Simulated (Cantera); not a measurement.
A Cantera script and its output.

```python
import numpy as np
import cantera as ct

gas = ct.Solution("gri30.yaml")
gas.TPX = 973, 95000, {'C2H4': 0.0047, 'O2': 0.0049, 'N2': 1}
inlet = ct.Reservoir(gas, clone=True)

reactor = ct.IdealGasConstPressureReactor(gas, energy="off", clone=False)
exhaust = ct.Reservoir(gas, clone=True)
tau = [26, 8.4, 2.8, 0.91, 0.3, 0.099, 0.033, 0.011, 0.0035, 0.0012, 0.00038][0]
for a, b in ((inlet, reactor), (reactor, exhaust)):
    ct.MassFlowController(a, b, mdot=lambda t: reactor.mass / tau)
net = ct.ReactorNet([reactor])
show = ['C2H4', 'O2', 'CH4', 'NO', 'HCO', 'H2']

rows = []
print(f"{'tau/s':>10s}{'T/K':>9s}" + "".join(f"{s:>11s}" for s in show))
for tau in [26, 8.4, 2.8, 0.91, 0.3, 0.099, 0.033, 0.011, 0.0035, 0.0012, 0.00038]:
    net.initial_time = 0.0
    net.advance(30 * tau)
    before = gas.X
    net.advance(40 * tau)
    drift = np.max(np.abs(gas.X - before) / (gas.X + 1e-9))
    rows.append([gas.T, *gas[show].X, drift])
    print(f"{tau:10.3e}{gas.T:9.1f}" + "".join(f"{x:11.3e}" for x in gas[show].X))
```

Result:

```
     tau/s      T/K       C2H4         O2        CH4         NO        HCO         H2
 2.600e+01    973.0  1.079e-03  2.570e-04  8.896e-04  4.379e-12  4.079e-10  2.695e-03
 8.400e+00    973.0  1.404e-03  4.401e-04  6.475e-04  6.895e-12  1.110e-09  2.315e-03
 2.800e+00    973.0  1.732e-03  7.074e-04  4.422e-04  1.106e-11  2.818e-09  1.948e-03
 9.100e-01    973.0  2.070e-03  1.088e-03  2.914e-04  1.720e-11  6.926e-09  1.582e-03
 3.000e-01    973.0  2.424e-03  1.582e-03  1.940e-04  2.407e-11  1.576e-08  1.230e-03
 9.900e-02    973.0  2.825e-03  2.202e-03  1.289e-04  2.891e-11  3.287e-08  8.919e-04
 3.300e-02    973.0  3.288e-03  2.934e-03  8.155e-05  2.762e-11  5.993e-08  5.777e-04
 1.100e-02    973.0  3.792e-03  3.710e-03  4.532e-05  1.925e-11  8.921e-08  3.053e-04
 3.500e-03    973.0  4.250e-03  4.366e-03  1.953e-05  8.759e-12  9.703e-08  1.084e-04
 1.200e-03    973.0  4.570e-03  4.758e-03  2.958e-06  6.759e-13  4.012e-08  1.402e-05
 3.800e-04    973.0  4.655e-03  4.853e-03  1.067e-16  1.383e-23  5.957e-19  6.308e-12
```

Model: GRI-Mech 3.0 (53 species, 325 reactions), integrated in Cantera. GRI-Mech 3.0 was tuned for natural gas; its chemistry of ethylene as a main component is partial and can be far from experiment.
